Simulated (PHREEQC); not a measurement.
Part of a PHREEQC output (ion-association model, wateq4f.dat) (species under 1e-09 mol/kgw left out):

```
Initial solution 1.

-----------------------------Solution composition------------------------------

	Elements           Molality       Moles

	Na                2.020e-02   2.020e-02
	S(6)              7.200e-03   7.200e-03

----------------------------Description of solution----------------------------

                                       pH  =  11.693      Charge balance
                                       pe  =   4.000
                        Activity of water  =   0.999
                 Ionic strength (mol/kgw)  =   2.666e-02
                       Mass of water (kg)  =   1.000e+00
                 Total alkalinity (eq/kg)  =   5.800e-03
                       Temperature (°C)  =  25.00
                  Electrical balance (eq)  =  -3.509e-13
 Percent error, 100*(Cat-|An|)/(Cat+|An|)  =  -0.00
                               Iterations  =   7
                                  Total H  = 1.110182e+02
                                  Total O  = 5.554082e+01

----------------------------Distribution of species----------------------------

                                               Log       Log       Log    mole V
   Species          Molality    Activity  Molality  Activity     Gamma  cm³/mol

   OH-             5.800e-03   4.935e-03    -2.237    -2.307    -0.070     (0)
   H2O             5.551e+01   9.994e-01     1.744    -0.000     0.000     18.07
Na            2.020e-02
   Na+             1.983e-02   1.701e-02    -1.703    -1.769    -0.067     (0)
   NaSO4-          3.683e-04   3.174e-04    -3.434    -3.498    -0.065     (0)
S(6)          7.200e-03
   SO4-2           6.832e-03   3.722e-03    -2.165    -2.429    -0.264     (0)
   NaSO4-          3.683e-04   3.174e-04    -3.434    -3.498    -0.065     (0)

------------------------------Saturation indices-------------------------------

  Phase               SI** log IAP   log K(298 K,   1 atm)

  H2(g)           -31.39    -34.54   -3.15  H2
  H2O(g)           -1.51     -0.00    1.51  H2O
  Mirabilite       -4.86     -5.97   -1.11  Na2SO4:10H2O
  O2(g)           -20.42    -23.31   -2.89  O2
  Thenardite       -5.79     -5.97   -0.18  Na2SO4

**For a gas, SI = log10(fugacity). Fugacity = pressure * phi / 1 atm.
  For ideal gases, phi = 1.
```

Problem. What share of the Na does its main species hold, and what mean charge does dissolved Na carry?

Solution. Na+ holds 98 % of the Na; over all its species the charge per Na is 0.96.

This is a speciation only: nothing precipitates in the calculation. Rows of some solids may be left out of the saturation table. The pe isn't typed and stays at its default of 4, so the indices of metals, sulfur and redox gases mean little.
